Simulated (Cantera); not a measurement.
Predominance diagram of B at 802 °C against the partial pressures of O₂ and N₂ (log10, bar). Standard-state values (1 bar) from the NASA 1993 polynomials, evaluated with Cantera. Candidates: B(s), BN(s), B₂O₃(l). Only these pure phases compete in this equilibrium. 

```
log p(N₂) \ log p(O₂)
        columns: -26, -24.8, -23.7, -22.5, -21.3, -20.1, -19, -17.8, -16.6, -15.4, -14.3, -13.1, -11.9, -10.7, -9.6, -8.4, -7.2, -6, -4.9, -3.7, -2.5, -1.3, -0.2, 1
      1  A A A A B B B B B B B B B B B B B B B B B B B B
   -1.2  A A A B B B B B B B B B B B B B B B B B B B B B
   -3.4  A A B B B B B B B B B B B B B B B B B B B B B B
   -5.7  B B B B B B B B B B B B B B B B B B B B B B B B
   -7.9  B B B B B B B B B B B B B B B B B B B B B B B B
  -10.1  B B B B B B B B B B B B B B B B B B B B B B B B
  -12.3  B B B B B B B B B B B B B B B B B B B B B B B B
  -14.6  B B B B B B B B B B B B B B B B B B B B B B B B
  -16.8  B B B B B B B B B B B B B B B B B B B B B B B B
    -19  B B B B B B B B B B B B B B B B B B B B B B B B
```

A: BN(s); B: B₂O₃(l).
